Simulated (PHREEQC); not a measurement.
PHREEQC input (ion-association model, wateq4f.dat):

```
SOLUTION 1
  temp 13
  units mmol/kgw
  pH 7 charge
  F 34
  Na 17
END
```

Output (species under 1e-10 mol/kgw left out):

```
Initial solution 1.

-----------------------------Solution composition------------------------------

	Elements           Molality       Moles

	F                 3.400e-02   3.400e-02
	Na                1.700e-02   1.700e-02

----------------------------Description of solution----------------------------

                                       pH  =   3.113      Charge balance
                                       pe  =   4.000
                        Activity of water  =   0.999
                 Ionic strength (mol/kgw)  =   1.773e-02
                       Mass of water (kg)  =   1.000e+00
                 Total alkalinity (eq/kg)  =  -1.700e-02
                       Temperature (°C)  =  13.00
                  Electrical balance (eq)  =  -7.405e-13
 Percent error, 100*(Cat-|An|)/(Cat+|An|)  =  -0.00
                               Iterations  =   7
                                  Total H  = 1.110294e+02
                                  Total O  = 5.550622e+01

----------------------------Distribution of species----------------------------

                                               Log       Log       Log    mole V
   Species          Molality    Activity  Molality  Activity     Gamma  cm³/mol

   H+              8.600e-04   7.703e-04    -3.065    -3.113    -0.048      0.00
   H2O             5.551e+01   9.991e-01     1.744    -0.000     0.000     18.03
F             3.400e-02
   F-              1.693e-02   1.482e-02    -1.771    -1.829    -0.058     (0)
   HF              1.381e-02   1.387e-02    -1.860    -1.858     0.002     (0)
   HF2-            8.057e-04   7.053e-04    -3.094    -3.152    -0.058     (0)
   H2F2            7.605e-04   7.637e-04    -3.119    -3.117     0.002     (0)
   NaF             1.261e-04   1.267e-04    -3.899    -3.897     0.002     (0)
Na            1.700e-02
   Na+             1.687e-02   1.485e-02    -1.773    -1.828    -0.055     (0)
   NaF             1.261e-04   1.267e-04    -3.899    -3.897     0.002     (0)

------------------------------Saturation indices-------------------------------

  Phase               SI** log IAP   log K(286 K,   1 atm)

  H2(g)           -14.23    -17.32   -3.10  H2
  H2O(g)           -1.83     -0.00    1.83  H2O
  O2(g)           -58.98    -61.77   -2.79  O2

**For a gas, SI = log10(fugacity). Fugacity = pressure * phi / 1 atm.
  For ideal gases, phi = 1.
```

Precipitation was switched off in this run. Species that the database lacks are ignored. Away from 25 °C the constants follow the database's enthalpies or fits; those with neither stay at their 25 °C values. Rows of some solids may be left out of the saturation table. The pe isn't typed and stays at its default of 4, so the indices of metals, sulfur and redox gases mean little. Solids whose constants lack an enthalpy keep their 25 °C log K in the table.
